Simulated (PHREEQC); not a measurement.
0.02 g of hydrous ferric oxide (600 m²/g; 0.2 weak and 0.005 strong sites per Fe, Dzombak-Morel constants, diffuse double layer) in 1 kg of water with 0.01 mol/kgw of an inert sodium salt and 6.9e-07 mol CdCl2, at 25 °C; the pH is set by adding NaOH or the inert anion's acid. Oxygen is held at 0.21 atm. No CO2 enters from the air. Precipitation was switched off in this run.

The numbers come from PHREEQC with the ion-association model, wateq4f.dat.

```json
[
 {"pH": "4", "Cd sorbed (%)": "0.0", "surface charge σ (C/m²)": "0.216", "surface potential ψ (mV)": "185"},
 {"pH": "4.67", "Cd sorbed (%)": "0.0", "surface charge σ (C/m²)": "0.143", "surface potential ψ (mV)": "164"},
 {"pH": "5.33", "Cd sorbed (%)": "0.1", "surface charge σ (C/m²)": "0.088", "surface potential ψ (mV)": "___"},
 {"pH": "6", "Cd sorbed (%)": "___", "surface charge σ (C/m²)": "0.050", "surface potential ψ (mV)": "110"},
 {"pH": "6.67", "Cd sorbed (%)": "___", "surface charge σ (C/m²)": "0.025", "surface potential ψ (mV)": "78"},
 {"pH": "7.33", "Cd sorbed (%)": "78.1", "surface charge σ (C/m²)": "0.011", "surface potential ψ (mV)": "44"},
 {"pH": "8", "Cd sorbed (%)": "98.2", "surface charge σ (C/m²)": "0.002", "surface potential ψ (mV)": "8"},
 {"pH": "8.67", "Cd sorbed (%)": "99.9", "surface charge σ (C/m²)": "___", "surface potential ψ (mV)": "-29"},
 {"pH": "9.33", "Cd sorbed (%)": "100.0", "surface charge σ (C/m²)": "___", "surface potential ψ (mV)": "-65"},
 {"pH": "10", "Cd sorbed (%)": "100.0", "surface charge σ (C/m²)": "-0.039", "surface potential ψ (mV)": "-98"},
 {"pH": "10.67", "Cd sorbed (%)": "100.0", "surface charge σ (C/m²)": "-0.073", "surface potential ψ (mV)": "-128"},
 {"pH": "11.33", "Cd sorbed (%)": "100.0", "surface charge σ (C/m²)": "-0.128", "surface potential ψ (mV)": "___"},
 {"pH": "12", "Cd sorbed (%)": "100.0", "surface charge σ (C/m²)": "-0.224", "surface potential ψ (mV)": "-167"}
]
```

Problem. What belongs in the gaps?

Solution. 
- 5.33, surface potential ψ (mV): 139
- 6, Cd sorbed (%): 2.2
- 6.67, Cd sorbed (%): 24.6
- 8.67, surface charge σ (C/m²): -0.007
- 9.33, surface charge σ (C/m²): -0.019
- 11.33, surface potential ψ (mV): -153

Complexes and solids missing from the database can't appear.
